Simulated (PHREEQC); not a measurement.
## Silver or lead bath: speciation

A solution holds 0.005 mol/kgw PbCl2 and 0.0064 mol/kgw Na2SO4, at 25 °C. Closed to the air; pH follows from the charge balance.

Equilibrium calculation in PHREEQC: ion-association model, phreeqc.dat.

**Question.** Give the saturation index SI = log(IAP/K) of Pb(OH)2 (Pb(OH)2), Anglesite (PbSO4), Halite (NaCl), before anything precipitates. Which could form?

**Answer.** Pb(OH)2 -0.40; Anglesite +2.31; Halite -5.62. Supersaturated: Anglesite. (pH 5.30.)
